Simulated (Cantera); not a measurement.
Charge: 1 mol acetone, a varied amount of NH3, 5.6 mol H2, held at 2800 K and 27.0 bar.

Points: n(NH3) (mol) = 0.11, 0.35, 0.59, 0.84, 1.1, 1.3, 1.6, 1.8, 2.1.

Cantera's Mixture.equilibrate('TP', solver="vcs", rtol=1e-11, max_steps=5000) on the NASA tables stopped like this:

```
ERROR: FAILURE its = 5001!

*******************************************************************************
CanteraError thrown by MultiPhase::equilibrate:
VCS solver failed. Return code: -1
*******************************************************************************
```

Problem. What got this run through?

Solution. This is not unique; one that fits is The failure is numerical, not chemical. The same input converged with solver="gibbs", rtol=1e-10, max_steps=50000, and the result passed a check of the equilibrium conditions:
```
log10 of partial pressures in bar; condensed amounts in mol
    n(NH3)        H2        CO        N2       HCN C2H2,acet         H       HNC       CH4     C(gr)
      0.11     1.358     0.437    -1.236    -0.799    -0.119    -0.408    -1.597    -1.293     1.329
      0.35     1.352     0.416    -0.583    -0.475    -0.124    -0.411    -1.273    -1.304     1.225
      0.59     1.348     0.396    -0.324    -0.348    -0.129    -0.413    -1.146    -1.312     1.142
      0.84     1.344     0.377    -0.163    -0.269    -0.132    -0.415    -1.067    -1.320     1.065
       1.1     1.341     0.357    -0.048    -0.213    -0.136    -0.417    -1.011    -1.327    0.9901
       1.3     1.338     0.343     0.020    -0.180    -0.138    -0.418    -0.978    -1.332    0.9349
       1.6     1.335     0.322     0.100    -0.142    -0.142    -0.420    -0.940    -1.339    0.8548
       1.8     1.333     0.309     0.144    -0.121    -0.144    -0.421    -0.919    -1.343    0.8028
       2.1     1.330     0.289     0.198    -0.096    -0.147    -0.422    -0.894    -1.349    0.7263
```

The gas is ideal and each condensed phase is pure. The feed counts by its element totals alone.
